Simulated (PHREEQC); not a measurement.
PHREEQC input (ion-association model, phreeqc.dat):

```
SOLUTION 1
  temp 25
  units mmol/kgw
  pH 7 charge
  F 22.496
  K 0.31
  Si 0.031
  N(-3) 0.062
  S(6) 2.5
END
```

Output (species under 1e-10 mol/kgw left out):

```
Initial solution 1.

-----------------------------Solution composition------------------------------

	Elements           Molality       Moles

	F                 2.250e-02   2.250e-02
	K                 3.100e-04   3.100e-04
	N(-3)             6.200e-05   6.200e-05
	S(6)              2.500e-03   2.500e-03
	Si                3.100e-05   3.100e-05

----------------------------Description of solution----------------------------

                                       pH  =   2.223      Charge balance
                                       pe  =   4.000
    Specific Conductance (µS/cm,  25°C)  = 2561
                        Density (g/cm³)  =   0.99744
                               Volume (L)  =   1.00327
                        Activity of water  =   0.999
                 Ionic strength (mol/kgw)  =   8.653e-03
                       Mass of water (kg)  =   1.000e+00
                 Total alkalinity (eq/kg)  =  -2.712e-02
                       Temperature (°C)  =  25.00
                  Electrical balance (eq)  =  -1.355e-20
 Percent error, 100*(Cat-|An|)/(Cat+|An|)  =  -0.00
                               Iterations  =  10
                                  Total H  = 1.110397e+02
                                  Total O  = 5.551622e+01

----------------------------Distribution of species----------------------------

                                               Log       Log       Log    mole V
   Species          Molality    Activity  Molality  Activity     Gamma  cm³/mol

   H+              6.518e-03   5.983e-03    -2.186    -2.223    -0.037      0.00
   H2O             5.551e+01   9.995e-01     1.744    -0.000     0.000     18.07
F             2.250e-02
   HF              1.954e-02   1.958e-02    -1.709    -1.708     0.001     12.50
   F-              2.408e-03   2.182e-03    -2.618    -2.661    -0.043     -1.26
   HF2-            1.806e-04   1.639e-04    -3.743    -3.785    -0.042     22.12
   SiF6-2          3.100e-05   2.122e-05    -4.509    -4.673    -0.165     42.80
K             3.100e-04
   K+              3.074e-04   2.786e-04    -3.512    -3.555    -0.043      9.06
   KSO4-           2.553e-06   2.324e-06    -5.593    -5.634    -0.041     34.16
N(-3)         6.200e-05
   NH4+            6.107e-05   5.518e-05    -4.214    -4.258    -0.044     18.02
   NH4SO4-         9.297e-07   8.438e-07    -6.032    -6.074    -0.042     37.69
S(6)          2.500e-03
   SO4-2           1.736e-03   1.187e-03    -2.761    -2.925    -0.165     14.74
   HSO4-           7.608e-04   6.906e-04    -3.119    -3.161    -0.042     40.33
   KSO4-           2.553e-06   2.324e-06    -5.593    -5.634    -0.041     34.16
   NH4SO4-         9.297e-07   8.438e-07    -6.032    -6.074    -0.042     37.69
Si            3.100e-05
   SiF6-2          3.100e-05   2.122e-05    -4.509    -4.673    -0.165     42.80
   H4SiO4          1.009e-10   1.011e-10    -9.996    -9.995     0.001     52.08

------------------------------Saturation indices-------------------------------

  Phase               SI** log IAP   log K(298 K,   1 atm)

  Chalcedony       -6.44     -9.99   -3.55  SiO2
  H2(g)           -12.50    -15.60   -3.10  H2
  H2O(g)           -1.50     -0.00    1.50  H2O
  NH3(g)          -13.08    -11.28    1.80  NH3
  O2(g)           -58.30    -61.19   -2.89  O2
  Quartz           -6.01     -9.99   -3.98  SiO2
  SiO2(a)          -7.28     -9.99   -2.71  SiO2

**For a gas, SI = log10(fugacity). Fugacity = pressure * phi / 1 atm.
  For ideal gases, phi = 1.
```

No solid was allowed to form. SiF6-2 is the database's only silicon fluoride. Rows of some solids may be left out of the saturation table. The pe isn't typed and stays at its default of 4, so the indices of metals, sulfur and redox gases mean little.
